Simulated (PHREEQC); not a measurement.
Leach liquor: speciation

Solution (25 °C): 10 mmol/kgw H2SO4, 8.55 mmol/kgw FeSO4 and 19 mmol/kgw Fe2(SO4)3. Closed to the air; pH follows from the charge balance.

Model: ion-association model, phreeqc.dat, run in PHREEQC.

Give the saturation index SI = log(IAP/K) of Goethite (FeOOH), Hematite (Fe2O3), Melanterite (FeSO4:7H2O), Fe(OH)3(a) (Fe(OH)3), before anything precipitates. Which could form?

Goethite +3.61; Hematite +9.24; Melanterite -2.54; Fe(OH)3(a) -2.28. Supersaturated: Goethite, Hematite. (pH 2.07.)

A positive SI says that a solid can form, not how fast.
